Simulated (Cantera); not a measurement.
What does this Cantera script print?

```python
import numpy as np
import cantera as ct

gas = ct.Solution("gri30.yaml")
gas.TPX = 700, 45000, {'CH4': 1, 'O2': 1.11, 'N2': 4.18}
inlet = ct.Reservoir(gas, clone=True)
gas.equilibrate("HP")  # start burning
reactor = ct.IdealGasConstPressureReactor(gas, energy="on", clone=False)
exhaust = ct.Reservoir(gas, clone=True)
tau = [0.1, 0.036, 0.013, 0.0049, 0.0018, 0.00065, 0.00024, 8.7e-05, 3.2e-05, 1.2e-05, 4.2e-06][0]
for a, b in ((inlet, reactor), (reactor, exhaust)):
    ct.MassFlowController(a, b, mdot=lambda t: reactor.mass / tau)
net = ct.ReactorNet([reactor])
show = ['CH4', 'O2', 'H', 'NO', 'H2O2', 'CH2O', 'CH3']

rows = []
print(f"{'tau/s':>10s}{'T/K':>9s}" + "".join(f"{s:>11s}" for s in show))
for tau in [0.1, 0.036, 0.013, 0.0049, 0.0018, 0.00065, 0.00024, 8.7e-05, 3.2e-05, 1.2e-05, 4.2e-06]:
    net.initial_time = 0.0
    net.advance(30 * tau)
    before = gas.X
    net.advance(40 * tau)
    drift = np.max(np.abs(gas.X - before) / (gas.X + 1e-9))
    rows.append([gas.T, *gas[show].X, drift])
    print(f"{tau:10.3e}{gas.T:9.1f}" + "".join(f"{x:11.3e}" for x in gas[show].X))
```

It prints:

```
     tau/s      T/K        CH4         O2          H         NO       H2O2       CH2O        CH3
 1.000e-01   1987.6  1.599e-03  2.092e-04  1.216e-03  7.946e-05  1.873e-09  4.942e-06  2.905e-04
 3.600e-02   1988.6  2.389e-03  4.863e-04  1.427e-03  6.736e-05  4.488e-09  1.013e-05  5.205e-04
 1.300e-02   1985.6  3.309e-03  1.097e-03  1.708e-03  5.006e-05  1.104e-08  2.023e-05  8.788e-04
 4.900e-03   1975.1  4.502e-03  2.396e-03  2.006e-03  3.351e-05  2.780e-08  3.925e-05  1.412e-03
 1.800e-03   1945.4  6.732e-03  5.676e-03  2.210e-03  1.840e-05  8.196e-08  8.145e-05  2.293e-03
 6.500e-04    700.0  1.590e-01  1.765e-01  6.989e-22 -5.836e-21  3.304e-18  2.140e-17  2.805e-14
 2.400e-04    700.0  1.590e-01  1.765e-01  2.450e-22  1.477e-25  4.543e-19  3.592e-18  1.036e-14
 8.700e-05    700.0  1.590e-01  1.765e-01  7.966e-23 -6.064e-29  5.942e-20  4.691e-19  3.752e-15
 3.200e-05    700.0  1.590e-01  1.765e-01  2.587e-23  5.132e-33  8.065e-21  6.354e-20  1.381e-15
 1.200e-05    700.0  1.590e-01  1.765e-01  1.006e-23  3.200e-36  1.144e-21  8.992e-21  5.184e-16
 4.200e-06    700.0  1.590e-01  1.765e-01  4.364e-24  4.762e-39  1.416e-22  1.111e-21  1.817e-16
```

Detailed kinetics in Cantera: GRI-Mech 3.0 (53 species, 325 reactions).
